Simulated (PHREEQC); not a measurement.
Part of a PHREEQC output (Pitzer model, pitzer.dat) (species under 1e-09 mol/kgw left out):

```
Initial solution 1.

-----------------------------Solution composition------------------------------

	Elements           Molality       Moles

	C(4)              1.000e-02   1.000e-02
	Cl                4.700e-02   4.700e-02
	Na                5.728e-02   5.728e-02
	S(6)              1.400e-04   1.400e-04

----------------------------Description of solution----------------------------

                                       pH  =   8.173      Charge balance
                                       pe  =   4.000
    Specific Conductance (µS/cm,  20°C)  = 5309
                        Density (g/cm³)  =   1.00079
                               Volume (L)  =   1.00281
                        Activity of water  =   0.998
                 Ionic strength (mol/kgw)  =   5.756e-02
                       Mass of water (kg)  =   1.000e+00
                 Total alkalinity (eq/kg)  =   1.000e-02
                       Total CO2 (mol/kg)  =   1.000e-02
                       Temperature (°C)  =  20.00
                  Electrical balance (eq)  =   1.050e-10
 Percent error, 100*(Cat-|An|)/(Cat+|An|)  =   0.00
                               Iterations  =  10
                         Gamma iterations  =   3
                      Osmotic coefficient  =   0.94335
                         Density of water  =   0.99820
                                  Total H  = 1.110221e+02
                                  Total O  = 5.553663e+01

----------------------------Distribution of species----------------------------

                                                    MacInnes  MacInnes
                                MacInnes       Log       Log       Log    mole V
   Species          Molality    Activity  Molality  Activity     Gamma  cm³/mol

   OH-             1.269e-06   1.018e-06    -5.897    -5.992    -0.096     -4.08
   H+              8.277e-09   6.712e-09    -8.082    -8.173    -0.091      0.00
   H2O             5.551e+01   9.981e-01     1.744    -0.001     0.000     18.05
C(4)          1.000e-02
   HCO3-           9.715e-03   9.128e-03    -2.013    -2.040    -0.027     24.62
   CO2             1.431e-04   1.444e-04    -3.844    -3.840     0.004     34.19
   CO3-2           1.418e-04   5.591e-05    -3.848    -4.252    -0.404     -3.55
Cl            4.700e-02
   Cl-             4.700e-02   3.792e-02    -1.328    -1.421    -0.093     18.09
Na            5.728e-02
   Na+             5.728e-02   4.718e-02    -1.242    -1.326    -0.084     -1.47
S(6)          1.400e-04
   SO4-2           1.400e-04   5.336e-05    -3.854    -4.273    -0.419     14.77

------------------------------Saturation indices-------------------------------

  Phase               SI** log IAP   log K(293 K,   1 atm)

  Burkeite        -19.98    -20.76   -0.77  Na6CO3(SO4)2
  CO2(g)           -2.43     -3.84   -1.41  CO2
  H2O(g)           -1.63     -0.00    1.63  H2O
  Halite           -4.32     -2.75    1.57  NaCl
  Mirabilite       -5.47     -6.93   -1.46  Na2SO4:10H2O
  Nahcolite        -3.01    -13.75  -10.74  NaHCO3
  Natron           -6.09     -6.91   -0.82  Na2CO3:10H2O
  Thenardite       -6.65     -6.93   -0.28  Na2SO4
  Trona            -9.27    -20.66  -11.38  Na3H(CO3)2:2H2O

**For a gas, SI = log10(fugacity). Fugacity = pressure * phi / 1 atm.
  For ideal gases, phi = 1.
```

Question: What share of the C does its main species hold, and what mean charge does dissolved C carry?

Answer: HCO3- holds 97 % of the C; over all its species the charge per C is -1.00.

No solid was allowed to form. Rows of some solids may be left out of the saturation table. The pe isn't typed and stays at its default of 4, so the indices of metals, sulfur and redox gases mean little.
